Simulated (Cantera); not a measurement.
Feed: 1 mol SiC, 3.2 mol CO2, 5.4 mol N2, equilibrated at 1.70 Pa.

These are equilibrium values from Cantera (NASA tables, ideal gas, pure condensed phases), not measurements of a reactor. Candidate condensed phases: C, Si, SiC, SiO2, Si2N2O, Si3N4; 34 gas species. The tables hold silica as quartz up to 1696 K and as liquid above; real silica turns to tridymite and cristobalite and melts near 1996 K. Equilibrium is a limit: real reactors are often held back by kinetics, nucleation or transport.

Problem. At 1550 K, list the 4 most abundant gas species with their mole fractions, and the condensed phases.

Solution. N2 0.561, CO 0.413, CO2 0.0234, SiO 0.00258. Condensed: SiO2(β-quartz).
